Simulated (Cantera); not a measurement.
Gas-phase reforming

An isothermal, constant-pressure homogeneous reactor starts with 45.5 % CH4, 54.5 % CO2, at 1798 K and 10.0 bar.

Computed with Cantera and GRI-Mech 3.0 (53 species, 325 reactions).

```csv
t (s),x CH4,x CO2,x H2O2,x O2,x CH2O,x C2H6
9.00e-6,0.449,0.545,<1e-12,<1e-12,1.03e-5,0.00120
2.82e-5,0.436,0.542,<1e-12,1.25e-12,3.34e-5,0.00369
8.83e-5,0.386,0.526,<1e-12,8.31e-12,4.03e-5,0.00420
0.000276,0.289,0.470,<1e-12,4.24e-11,2.44e-5,0.00167
0.000865,0.171,0.359,2.28e-12,1.21e-10,1.45e-5,0.000551
0.00271,0.0711,0.191,9.51e-12,1.74e-10,1.04e-5,0.000136
0.00849,0.0330,0.0979,1.18e-11,1.22e-10,5.53e-6,3.70e-5
0.0266,0.0289,0.0654,5.05e-12,4.95e-11,2.41e-6,2.37e-5
0.0832,0.0238,0.0386,1.65e-12,1.78e-11,1.27e-6,1.38e-5
0.261,0.0153,0.0216,<1e-12,6.50e-12,9.89e-7,5.12e-6
0.816,0.00618,0.0137,<1e-12,2.90e-12,9.43e-7,7.80e-7
2.55,0.000762,0.0114,<1e-12,2.03e-12,9.37e-7,1.16e-8
8.00,2.58e-5,0.0112,<1e-12,1.95e-12,9.36e-7,1.37e-11
```
x: mole fraction; the columns are a selection and need not sum to one.

Equilibrium at this temperature and pressure: CH4 2.61e-5, CO2 0.0112, H2O2 <1e-12, O2 1.95e-12, CH2O 9.36e-7, C2H6 1.39e-11 (gas phase only).
